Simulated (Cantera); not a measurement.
# Dilute partial oxidation

An isothermal, constant-pressure homogeneous reactor starts with 1.47 % C₂H₆, 0.206 % O₂, 98.3 % N₂, equivalence ratio 25, at 1000 K and 5.30 bar.

Computed with Cantera and GRI-Mech 3.0 (53 species, 325 reactions). GRI-Mech 3.0 stops at C3 and has no aromatics, soot or wall deposition, so with more carbon than oxygen in the feed, carbon stays in small species such as C2H2 where larger ones or solid carbon would form.

```
t (s)      x C₂H₆     x O₂    x C₂H₄    x NO   x HCN       x H   x CH₂CO
--------  -------  -------  --------  ------  ------  --------  --------
9.00e-6    0.0147  0.00206    <1e-12  <1e-12  <1e-12    <1e-12    <1e-12
2.87e-5    0.0147  0.00206  1.90e-11  <1e-12  <1e-12    <1e-12    <1e-12
9.16e-5    0.0147  0.00206  4.47e-10  <1e-12  <1e-12  4.87e-12    <1e-12
0.000292   0.0147  0.00206   6.60e-9  <1e-12  <1e-12  1.77e-11    <1e-12
0.000932   0.0147  0.00206   4.61e-8  <1e-12  <1e-12  2.71e-11    <1e-12
0.00297    0.0147  0.00206   1.91e-7  <1e-12  <1e-12  3.04e-11    <1e-12
0.00949    0.0147  0.00206   7.43e-7  <1e-12  <1e-12  4.45e-11  2.10e-12
0.0303     0.0147  0.00206   4.65e-6  <1e-12  <1e-12  1.29e-10  6.25e-11
0.0965     0.0147  0.00205   5.96e-5  <1e-12  <1e-12  6.00e-10   9.01e-9
0.308      0.0135  0.00173   0.00123  <1e-12  <1e-12   6.20e-9   3.94e-6
0.983     0.00527  3.20e-6   0.00848  <1e-12  <1e-12   4.52e-9   7.71e-5
3.13      0.00345  2.47e-8    0.0102  <1e-12  <1e-12   3.01e-9   3.01e-5
10.0      0.00201   <1e-12    0.0114  <1e-12  <1e-12   2.35e-9   2.96e-6
```
x: mole fraction; the columns are a selection and need not sum to one.

Equilibrium at this temperature and pressure: C₂H₆ 3.14e-5, O₂ <1e-12, C₂H₄ 0.00112, NO <1e-12, HCN 0.00365, H 4.40e-11, CH₂CO 1.85e-9 (gas phase only).
